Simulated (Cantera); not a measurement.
Input: 1 mol SiO₂, 0.65 mol CO, 0.58 mol N₂.

Equilibrium computed with Cantera from the NASA thermochemical tables; the gas is ideal and each condensed phase is pure. Candidate condensed phases: C, Si, SiC, SiO₂, Si₂N₂O, Si₃N₄; 34 gas species. N₂ is the only nitrogen source here; it is nearly inert below about 1500 K, so the nitride shown seldom forms there in practice. Mutual solubility and eutectic melting of coexisting phases are not modelled. The tables hold silica as quartz up to 1696 K and as liquid above; real silica turns to tridymite and cristobalite and melts near 1996 K. The numbers say what is thermodynamically allowed, not how fast it happens.

Stable condensed phases, one row left out:

```
T in K \ P in Pa
              10      42     180     750    3200   13000   56000  240000 1000000
   1698        A       A       A       A       A       A       A       A       B
   1648        A       A       A       A       A       A       A       C       B
   1598        A       A       A       A       A       A       A       B       B
   1548        A       A       A       A       A       A       A       B       B
   1498        A       A       A       A       A       A       B       B       B
   1448        A       A       A       A       A       A       B       B       B
   1398        A       A       A       A       A       B       B       B       B
   1348        A       A       A       A       A       B       B       B       B
   1248        A       A       A       A       B       B       B       B       B
   1198        A       A       A       A       B       B       B       B       B
   1148        A       A       A       B       B       B       B       B       B
```

A: SiO₂; B: C + SiO₂; C: SiO₂ + Si₂N₂O.

Question: Give the row for 1298 K.

Answer: 10: SiO₂; 42: SiO₂; 180: SiO₂; 750: SiO₂; 3200: SiO₂; 13000: C + SiO₂; 56000: C + SiO₂; 240000: C + SiO₂; 1000000: C + SiO₂.
